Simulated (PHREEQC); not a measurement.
Part of a PHREEQC output (ion-association model, phreeqc.dat) (species under 1e-09 mol/kgw left out):

```
Initial solution 1.

-----------------------------Solution composition------------------------------

	Elements           Molality       Moles

	B                 1.200e-03   1.200e-03
	Na                2.560e-02   2.560e-02
	P                 2.500e-02   2.500e-02

----------------------------Description of solution----------------------------

                                       pH  =   5.402      Charge balance
                                       pe  =   4.000
    Specific Conductance (µS/cm,  25°C)  = 1896
                        Density (g/cm³)  =   0.99929
                               Volume (L)  =   1.00380
                        Activity of water  =   0.999
                 Ionic strength (mol/kgw)  =   2.619e-02
                       Mass of water (kg)  =   1.000e+00
                 Total alkalinity (eq/kg)  =   6.000e-04
                       Temperature (°C)  =  25.00
                  Electrical balance (eq)  =   6.111e-17
 Percent error, 100*(Cat-|An|)/(Cat+|An|)  =   0.00
                               Iterations  =   9
                                  Total H  = 1.110654e+02
                                  Total O  = 5.560982e+01

----------------------------Distribution of species----------------------------

                                               Log       Log       Log    mole V
   Species          Molality    Activity  Molality  Activity     Gamma  cm³/mol

   H+              4.510e-06   3.966e-06    -5.346    -5.402    -0.056      0.00
   OH-             2.993e-09   2.550e-09    -8.524    -8.593    -0.070     -3.96
   H2O             5.551e+01   9.991e-01     1.744    -0.000     0.000     18.07
B             1.200e-03
   H3BO3           1.200e-03   1.207e-03    -2.921    -2.918     0.003     39.23
   H2BO3-          2.044e-07   1.751e-07    -6.690    -6.757    -0.067     (0)
Na            2.560e-02
   Na+             2.558e-02   2.199e-02    -1.592    -1.658    -0.066     -1.29
   NaHPO4-         1.636e-05   1.412e-05    -4.786    -4.850    -0.064     35.38
P             2.500e-02
   H2PO4-          2.437e-02   2.103e-02    -1.613    -1.677    -0.064     33.36
   HPO4-2          6.001e-04   3.292e-04    -3.222    -3.483    -0.261      7.20
   NaHPO4-         1.636e-05   1.412e-05    -4.786    -4.850    -0.064     35.38
   H3PO4           1.220e-05   1.228e-05    -4.914    -4.911     0.003     47.41

------------------------------Saturation indices-------------------------------

  Phase               SI** log IAP   log K(298 K,   1 atm)

  H2(g)           -18.85    -21.95   -3.10  H2
  H2O(g)           -1.50     -0.00    1.50  H2O
  O2(g)           -45.58    -48.47   -2.89  O2

**For a gas, SI = log10(fugacity). Fugacity = pressure * phi / 1 atm.
  For ideal gases, phi = 1.
```

Problem. What share of the P does its main species hold, and what mean charge does dissolved P carry?

Solution. H2PO4- holds 97 % of the P; over all its species the charge per P is -1.02.

No solid was allowed to form. Rows of some solids may be left out of the saturation table. The pe isn't typed and stays at its default of 4, so the indices of metals, sulfur and redox gases mean little.
